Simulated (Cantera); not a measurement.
# Adiabatic ignition

An adiabatic, constant-pressure homogeneous reactor starts with C2H4 : O2 : N2 = 1 : 3 : 20.7 (molar parts), equivalence ratio 1.0, at 1500 K and 180 Torr.

Detailed kinetics in Cantera: GRI-Mech 3.0 (53 species, 325 reactions). GRI-Mech 3.0 was tuned for natural gas; its chemistry of ethylene as a main component is partial and can be far from experiment.

| t (s) | T (K) | x C2H4 | x O2 | x CH2O | x OH | x O |
|---|---|---|---|---|---|---|
| 3.00e-6 | 1500 | 0.0405 | 0.121 | 1.30e-10 | 1.10e-10 | 1.86e-10 |
| 8.23e-6 | 1500 | 0.0405 | 0.121 | 7.94e-10 | 7.19e-10 | 6.79e-10 |
| 2.26e-5 | 1500 | 0.0405 | 0.121 | 8.37e-9 | 5.45e-9 | 4.08e-9 |
| 6.20e-5 | 1500 | 0.0405 | 0.121 | 4.57e-7 | 2.33e-7 | 1.67e-7 |
| 0.000170 | 1703 | 0.0157 | 0.0907 | 0.00119 | 0.00163 | 0.000570 |
| 0.000468 | 2155 | <1e-12 | 0.0229 | 2.32e-11 | 0.0109 | 0.0130 |
| 0.00128 | 2218 | <1e-12 | 0.0219 | 2.34e-11 | 0.0110 | 0.0111 |
| 0.00352 | 2327 | <1e-12 | 0.0198 | 2.26e-11 | 0.0107 | 0.00805 |
| 0.00967 | 2449 | <1e-12 | 0.0165 | 2.05e-11 | 0.00949 | 0.00486 |
| 0.0265 | 2497 | <1e-12 | 0.0141 | 1.99e-11 | 0.00854 | 0.00355 |
| 0.0729 | 2495 | <1e-12 | 0.0133 | 2.02e-11 | 0.00831 | 0.00336 |
| 0.200 | 2495 | <1e-12 | 0.0132 | 2.02e-11 | 0.00829 | 0.00334 |
x: mole fraction; the columns are a selection and need not sum to one.

```yaml
time_of_steepest_temperature_rise: 0.194 ms
temperature at 0.200 s: 2495 K
equilibrium_temperature: 2495 K
x(C2H4) at 0.200 s: <1e-12 (gas-phase equilibrium <1e-12)
x(O2) at 0.200 s: 0.0132 (gas-phase equilibrium 0.0132)
x(CH2O) at 0.200 s: 2.02e-11 (gas-phase equilibrium 2.02e-11)
```
